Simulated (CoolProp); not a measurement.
The fluid at 293.15 K and 0.462 MPa flows at 0.22 m/s in a round tube of 50 mm bore and 0.25 µm roughness, fully developed (64/Re and Nu = 3.66 if laminar; Colebrook and Gnielinski if turbulent). The same conditions are run with several fluids, on thermodynamics alone (safety and materials aside).

Values from CoolProp's reference Helmholtz-energy equation of state of each fluid (CF4 (R14): Platzer 1990; R22: Kamei 1995; CHF3 (R23): Penoncello 2003; R143a: Lemmon and Jacobsen 2000). The equations of Platzer and Polt are older, rougher fits.

```csv
fluid,Reynolds number,Darcy friction factor,pressure drop (Pa/m),heat-transfer coefficient (W/(m² K)),mass flow (kg/h)
CF4 (R14),10900,0.0302,0.248,10.3,26.4
R22,14400,0.0281,0.241,9.86,27.5
CHF3 (R23),10300,0.0306,0.204,8.93,21.5
R143a,17400,0.0268,0.226,14.0,27.1
```

Transport values come from each fluid's own correlations; those of CF4 (R14), R22, R143a are estimates that may be off by 10 % or more.
